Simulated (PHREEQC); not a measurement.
Part of a PHREEQC output (ion-association model, phreeqc.dat) (species under 1e-09 mol/kgw left out):

```
Initial solution 1.

-----------------------------Solution composition------------------------------

	Elements           Molality       Moles

	Na                2.300e-04   2.300e-04
	P                 3.100e-02   3.100e-02

----------------------------Description of solution----------------------------

                                       pH  =   1.952      Charge balance
                                       pe  =   4.000
    Specific Conductance (µS/cm,  25°C)  = 4365
                        Density (g/cm³)  =   0.99879
                               Volume (L)  =   1.00426
                        Activity of water  =   0.999
                 Ionic strength (mol/kgw)  =   1.256e-02
                       Mass of water (kg)  =   1.000e+00
                 Total alkalinity (eq/kg)  =  -3.077e-02
                       Temperature (°C)  =  25.00
                  Electrical balance (eq)  =  -2.190e-11
 Percent error, 100*(Cat-|An|)/(Cat+|An|)  =  -0.00
                               Iterations  =  10
                                  Total H  = 1.111052e+02
                                  Total O  = 5.563022e+01

----------------------------Distribution of species----------------------------

                                               Log       Log       Log    mole V
   Species          Molality    Activity  Molality  Activity     Gamma  cm³/mol

   H+              1.233e-02   1.117e-02    -1.909    -1.952    -0.043      0.00
   H2O             5.551e+01   9.993e-01     1.744    -0.000     0.000     18.07
Na            2.300e-04
   Na+             2.300e-04   2.056e-04    -3.638    -3.687    -0.049     -1.36
P             3.100e-02
   H3PO4           1.844e-02   1.850e-02    -1.734    -1.733     0.001     47.41
   H2PO4-          1.256e-02   1.125e-02    -1.901    -1.949    -0.048     33.30
   HPO4-2          9.758e-08   6.256e-08    -7.011    -7.204    -0.193      7.01

------------------------------Saturation indices-------------------------------

  Phase               SI** log IAP   log K(298 K,   1 atm)

  H2(g)           -11.95    -15.05   -3.10  H2
  H2O(g)           -1.50     -0.00    1.50  H2O
  O2(g)           -59.38    -62.27   -2.89  O2

**For a gas, SI = log10(fugacity). Fugacity = pressure * phi / 1 atm.
  For ideal gases, phi = 1.
```

Q: What share of the P does its main species hold, and what mean charge does dissolved P carry?

A: H3PO4 holds 59 % of the P; over all its species the charge per P is -0.41.

Precipitation was switched off in this run. Rows of some solids may be left out of the saturation table. The pe isn't typed and stays at its default of 4, so the indices of metals, sulfur and redox gases mean little.
